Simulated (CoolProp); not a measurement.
The fluid at 393.89 K and 0.134 MPa flows at 0.14 m/s in a round tube of 4.6 mm bore and 15 µm roughness, fully developed (64/Re and Nu = 3.66 if laminar; Colebrook and Gnielinski if turbulent). The same conditions are run with several fluids, on thermodynamics alone (safety and materials aside).

The numbers come from the reference Helmholtz-energy equation of state of each fluid (CHF3 (R23): Penoncello 2003; C3F8 (R218): Lemmon 2006; ammonia: Gao 2020; propane: Lemmon 2009; methane: Setzmann 1991) in CoolProp.

| fluid | Reynolds number | Darcy friction factor | pressure drop (Pa/m) | heat-transfer coefficient (W/(m² K)) | mass flow (kg/h) |
|---|---|---|---|---|---|
| CHF3 (R23) | 96.2 | 0.665 | 4.08 | 14.9 | 0.0241 |
| C3F8 (R218) | 306 | 0.209 | 3.46 | 16.4 | 0.0651 |
| ammonia | 32.8 | 1.95 | 2.91 | 28.9 | 0.00587 |
| propane | 110 | 0.582 | 2.26 | 24.0 | 0.0152 |
| methane | 30.0 | 2.13 | 2.98 | 39.0 | 0.00550 |

Transport values come from each fluid's own correlations; those of C3F8 (R218) are estimates that may be off by 10 % or more.
